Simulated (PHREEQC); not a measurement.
Consider water at 90 °C with 44 mmol/kgw NaH2PO4 and 0.61 mmol/kgw NaF. It is in equilibrium with CO2 at log p = -3.5 (atm). Otherwise closed; pH follows from the charge balance.

All values are PHREEQC results (ion-association model, wateq4f.dat), not measurements.

Problem. The ionic strength comes out as 0.0449 mol/kgw. What activity coefficients do HPO4-2, NaHPO4-, H+, H2PO4-, F- get?

Solution. HPO4-2 0.43, NaHPO4- 0.81, H+ 0.84, H2PO4- 0.81, F- 0.80.

No solid was allowed to form. Complexes and solids missing from the database can't appear. H3PO4, which wateq4f.dat lacks, is added to it with the constant of phreeqc.dat. At this temperature some constants are extrapolated from 25 °C, and those without enthalpy data are left unchanged.
